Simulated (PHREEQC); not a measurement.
## Acid mine or pickling water: an equilibrium model

Model water analysis in mmol/kgw, 45 °C, pH 1.83, pe 11.3:

```tsv
constituent	mmol/kgw
Na	49.2
K	0.0948
Ca	6.32
Mg	4.48
Cl	25.4
S(6)	92
Cu(2)	1.72
O(0) (counted as O atoms)	0.381
Al	8.76
Pb	0.146
```

Valence states are taken as typed.

All values are PHREEQC results (ion-association model, phreeqc.dat), not measurements.

Give the saturation index SI = log(IAP/K) of Gypsum (CaSO4:2H2O), Gibbsite (Al(OH)3), Halite (NaCl), Anglesite (PbSO4), before anything precipitates. Which could form?

Gypsum -0.29; Gibbsite -5.61; Halite -4.78; Anglesite +0.83. Supersaturated: Anglesite. (pH 1.83.)

At this temperature some constants are extrapolated from 25 °C, and those without enthalpy data are left unchanged.
